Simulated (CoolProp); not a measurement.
A single-stage vapour-compression cycle with the fluid: evaporating at 297.15 K (dew point), condensing at 362.15 K (bubble point), superheat 5 K, subcooling 5 K, compressor efficiency 0.8, no pressure losses. The same conditions are run with several fluids, on thermodynamics alone (safety and materials aside).

Model: reference Helmholtz-energy equation of state of each fluid (isobutene: Lemmon 2005; R114: Platzer 1990; cyclopentane: Gedanitz 2015; R236EA: Rui 2013; diethyl ether: Thol 2014; R21: Platzer 1990), in CoolProp. The equations of Platzer and Polt are older, rougher fits.

Question: Rank isobutene, R114, cyclopentane, R236EA, diethyl ether, R21 by cooling COP, highest first.

Answer: cyclopentane (3.03), R21 (2.96), diethyl ether (2.74), isobutene (2.59), R114 (2.43), R236EA (2.38)

| fluid | pressure ratio | discharge temperature (K) | refrigerating effect (kJ/kg) | volumetric capacity (kJ/m³) |
|---|---|---|---|---|
| isobutene | 4.99 | 368.4 | 214 | 1540 |
| R114 | 5.45 | 362.2 | 69.1 | 1040 |
| cyclopentane | 7.82 | 377.7 | 296 | 342 |
| R236EA | 6.21 | 362.1 | 81.1 | 1050 |
| diethyl ether | 7.33 | 362.2 | 229 | 480 |
| R21 | 5.97 | 403.5 | 168 | 1280 |

The compression ends wet for: R114; R236EA; diethyl ether.
